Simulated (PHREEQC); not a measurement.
Part of a PHREEQC output (ion-association model, phreeqc.dat) (species under 1e-09 mol/kgw left out):

```
Initial solution 1.

-----------------------------Solution composition------------------------------

	Elements           Molality       Moles

	Mn(2)             1.400e-02   1.400e-02
	S(6)              8.000e-02   8.000e-02

----------------------------Description of solution----------------------------

                                       pH  =   1.176      Charge balance
                                       pe  =   4.000
    Specific Conductance (µS/cm,  30°C)  = 32163
                        Density (g/cm³)  =   1.02336
                               Volume (L)  =   0.98557
                        Activity of water  =   0.997
                 Ionic strength (mol/kgw)  =   1.378e-01
                       Mass of water (kg)  =   1.000e+00
                 Total alkalinity (eq/kg)  =  -1.320e-01
                       Temperature (°C)  =  30.00
                           Pressure (atm)  = 500.00
                  Electrical balance (eq)  =   2.452e-11
 Percent error, 100*(Cat-|An|)/(Cat+|An|)  =   0.00
                               Iterations  =   8
                                  Total H  = 1.111444e+02
                                  Total O  = 5.582622e+01

----------------------------Distribution of species----------------------------

                                               Log       Log       Log    mole V
   Species          Molality    Activity  Molality  Activity     Gamma  cm³/mol

   H+              8.189e-02   6.674e-02    -1.087    -1.176    -0.089      0.00
   H2O             5.551e+01   9.971e-01     1.744    -0.001     0.000     17.71
Mn(2)         1.400e-02
   Mn+2            1.001e-02   3.714e-03    -2.000    -2.430    -0.430    -14.53
   MnSO4           3.992e-03   4.120e-03    -2.399    -2.385     0.014     21.90
S(6)          8.000e-02
   HSO4-           5.011e-02   3.844e-02    -1.300    -1.415    -0.115     39.88
   SO4-2           2.589e-02   8.801e-03    -1.587    -2.055    -0.469     14.60
   MnSO4           3.992e-03   4.120e-03    -2.399    -2.385     0.014     21.90

------------------------------Saturation indices-------------------------------

  Phase               SI** log IAP   log K(303 K, 500 atm)

  H2(g)           -10.41    -13.77   -3.36  H2
  H2O(g)           -1.22     -0.00    1.22  H2O
  Hausmannite     -49.47     10.11   59.58  Mn3O4
  Manganite       -20.06      5.09   25.16  MnOOH
  O2(g)           -60.52    -63.70   -3.19  O2
  Pyrochroite     -15.10     -0.08   15.02  Mn(OH)2
  Pyrolusite      -29.99     10.27   40.26  MnO2:H2O

**For a gas, SI = log10(fugacity). Fugacity = pressure * phi / 1 atm.
  For ideal gases, phi = 1.
```

Q: What share of the Mn does its main species hold, and what mean charge does dissolved Mn carry?

A: Mn+2 holds 71 % of the Mn; over all its species the charge per Mn is 1.43.

Precipitation was switched off in this run. Species that the database lacks are ignored. Under pressure, the constants of complexes without a molar volume in the database are unreliable. Rows of some solids may be left out of the saturation table. The pe isn't typed and stays at its default of 4, so the indices of metals, sulfur and redox gases mean little. Solids without a molar volume get a wrong pressure term in the table.
